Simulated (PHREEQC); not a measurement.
Part of a PHREEQC output (ion-association model, wateq4f.dat) (species under 1e-09 mol/kgw left out):

```
Initial solution 1.

-----------------------------Solution composition------------------------------

	Elements           Molality       Moles

	C(4)              1.100e-02   1.100e-02
	Fe(3)             6.600e-05   6.600e-05
	K                 2.220e-02   2.220e-02
	N(5)              1.980e-04   1.980e-04
	S(6)              2.000e-04   2.000e-04

----------------------------Description of solution----------------------------

                                       pH  =  10.930      Charge balance
                                       pe  =   4.000
                        Activity of water  =   0.999
                 Ionic strength (mol/kgw)  =   3.189e-02
                       Mass of water (kg)  =   1.000e+00
                 Total alkalinity (eq/kg)  =   2.167e-02
                       Total CO2 (mol/kg)  =   1.100e-02
                       Temperature (°C)  =  25.00
                  Electrical balance (eq)  =  -9.591e-13
 Percent error, 100*(Cat-|An|)/(Cat+|An|)  =  -0.00
                               Iterations  =   9
                                  Total H  = 1.110152e+02
                                  Total O  = 5.554189e+01

----------------------------Distribution of species----------------------------

                                               Log       Log       Log    mole V
   Species          Molality    Activity  Molality  Activity     Gamma  cm³/mol

   OH-             1.015e-03   8.525e-04    -2.994    -3.069    -0.076     (0)
   H2O             5.551e+01   9.994e-01     1.744    -0.000     0.000     18.07
C(4)          1.100e-02
   CO3-2           9.522e-03   5.036e-03    -2.021    -2.298    -0.277     (0)
   HCO3-           1.478e-03   1.260e-03    -2.830    -2.900    -0.069     (0)
   CO2             3.303e-08   3.327e-08    -7.481    -7.478     0.003     (0)
Fe(3)         6.600e-05
   Fe(OH)4-        6.529e-05   5.568e-05    -4.185    -4.254    -0.069     (0)
   Fe(OH)3         7.116e-07   7.169e-07    -6.148    -6.145     0.003     (0)
K             2.220e-02
   K+              2.219e-02   1.866e-02    -1.654    -1.729    -0.075     (0)
   KSO4-           1.484e-05   1.266e-05    -4.829    -4.898    -0.069     (0)
N(5)          1.980e-04
   NO3-            1.980e-04   1.657e-04    -3.703    -3.781    -0.077     (0)
S(6)          2.000e-04
   SO4-2           1.852e-04   9.651e-05    -3.732    -4.015    -0.283     (0)
   KSO4-           1.484e-05   1.266e-05    -4.829    -4.898    -0.069     (0)

------------------------------Saturation indices-------------------------------

  Phase               SI** log IAP   log K(298 K,   1 atm)

  CO2(g)           -6.01     -7.48   -1.47  CO2
  Fe(OH)3(a)        1.52      6.42    4.89  Fe(OH)3
  Goethite          7.42      6.42   -1.00  FeOOH
  H2(g)           -29.86    -33.01   -3.15  H2
  H2O(g)           -1.51     -0.00    1.51  H2O
  Hematite         16.84     12.83   -4.01  Fe2O3
  Jarosite-K      -14.09    -23.30   -9.21  KFe3(SO4)2(OH)6
  JarositeH       -27.12    -32.51   -5.39  (H3O)Fe3(SO4)2(OH)6
  Maghemite         6.45     12.83    6.39  Fe2O3
  O2(g)           -23.47    -26.36   -2.89  O2

**For a gas, SI = log10(fugacity). Fugacity = pressure * phi / 1 atm.
  For ideal gases, phi = 1.
```

What share of the C does its main species hold, and what mean charge does dissolved C carry?

CO3-2 holds 87 % of the C; over all its species the charge per C is -1.87.

Precipitation was switched off in this run. Saturation is exceeded, for instance for Fe(OH)3(a), Hematite (slow to form); the values hold only as long as no solid forms. Rows of some solids may be left out of the saturation table. The pe isn't typed and stays at its default of 4, so the indices of metals, sulfur and redox gases mean little.
